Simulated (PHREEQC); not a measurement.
PHREEQC input (Pitzer model, pitzer.dat):

```
SOLUTION 1
  temp 60
  units mol/kgw
  pH 7 charge
  C(4) 0.0026
  Na 0.0052
  S(6) 0.0021
  Mg 0.0021
END
```

Output (species under 1e-10 mol/kgw left out):

```
Initial solution 1.

-----------------------------Solution composition------------------------------

	Elements           Molality       Moles

	C(4)              2.600e-03   2.600e-03
	Mg                2.100e-03   2.100e-03
	Na                5.200e-03   5.200e-03
	S(6)              2.100e-03   2.100e-03

----------------------------Description of solution----------------------------

                                       pH  =   9.918      Charge balance
                                       pe  =   4.000
    Specific Conductance (µS/cm,  60°C)  = 1845
                        Density (g/cm³)  =   0.98371
                               Volume (L)  =   1.01711
                        Activity of water  =   1.000
                 Ionic strength (mol/kgw)  =   1.239e-02
                       Mass of water (kg)  =   1.000e+00
                 Total alkalinity (eq/kg)  =   5.200e-03
                       Total CO2 (mol/kg)  =   2.600e-03
                       Temperature (°C)  =  60.00
                  Electrical balance (eq)  =   7.671e-14
 Percent error, 100*(Cat-|An|)/(Cat+|An|)  =   0.00
                               Iterations  =  14
                         Gamma iterations  =   3
                      Osmotic coefficient  =   0.91672
                         Density of water  =   0.98319
                                  Total H  = 1.110146e+02
                                  Total O  = 5.552349e+01

----------------------------Distribution of species----------------------------

                                                    MacInnes  MacInnes
                                MacInnes       Log       Log       Log    mole V
   Species          Molality    Activity  Molality  Activity     Gamma  cm³/mol

   OH-             9.082e-04   7.995e-04    -3.042    -3.097    -0.055     -3.84
   H+              1.377e-10   1.207e-10    -9.861    -9.918    -0.057      0.00
   H2O             5.551e+01   9.998e-01     1.744    -0.000     0.000     18.32
C(4)          2.600e-03
   HCO3-           1.075e-03   9.729e-04    -2.969    -3.012    -0.043     25.97
   CO3-2           9.257e-04   5.650e-04    -3.034    -3.248    -0.214     -2.83
   MgCO3           5.991e-04   5.991e-04    -3.223    -3.223     0.000    -17.09
   CO2             2.234e-07   2.238e-07    -6.651    -6.650     0.001     36.19
Mg            2.100e-03
   Mg+2            1.334e-03   7.401e-04    -2.875    -3.131    -0.256    -22.86
   MgCO3           5.991e-04   5.991e-04    -3.223    -3.223     0.000    -17.09
   MgOH+           1.672e-04   1.465e-04    -3.777    -3.834    -0.058     (0)
Na            5.200e-03
   Na+             5.200e-03   4.618e-03    -2.284    -2.336    -0.052     -0.17
S(6)          2.100e-03
   SO4-2           2.100e-03   1.225e-03    -2.678    -2.912    -0.234     16.11

------------------------------Saturation indices-------------------------------

  Phase               SI** log IAP   log K(333 K,   1 atm)

  Brucite           1.18     -9.33  -10.51  Mg(OH)2
  Burkeite        -22.31    -23.09   -0.77  Na6CO3(SO4)2
  CO2(g)           -4.87     -6.65   -1.78  CO2
  Epsomite         -4.40     -6.04   -1.65  MgSO4:7H2O
  H2O(g)           -0.71     -0.00    0.71  H2O
  Hexahydrite      -4.38     -6.04   -1.67  MgSO4:6H2O
  Kieserite        -5.04     -6.04   -1.00  MgSO4:H2O
  Leonhardite      -5.16     -6.04   -0.89  MgSO4:4H2O
  Magnesite         1.57     -6.38   -7.95  MgCO3
  Mirabilite       -7.46     -7.58   -0.12  Na2SO4:10H2O
  Nahcolite        -4.76    -15.50  -10.74  NaHCO3
  Natron           -7.09     -7.92   -0.82  Na2CO3:10H2O
  Pentahydrite     -4.76     -6.04   -1.28  MgSO4:5H2O
  Thenardite       -7.11     -7.58   -0.48  Na2SO4
  Trona           -12.04    -23.42  -11.38  Na3H(CO3)2:2H2O

**For a gas, SI = log10(fugacity). Fugacity = pressure * phi / 1 atm.
  For ideal gases, phi = 1.
```

No solid was allowed to form. Saturation is exceeded, for instance for Magnesite (slow to form); the values hold only as long as no solid forms. Complexes and solids missing from the database can't appear. Away from 25 °C the constants follow the database's enthalpies or fits; those with neither stay at their 25 °C values. Rows of some solids may be left out of the saturation table. The pe isn't typed and stays at its default of 4, so the indices of metals, sulfur and redox gases mean little. Solids whose constants lack an enthalpy keep their 25 °C log K in the table.
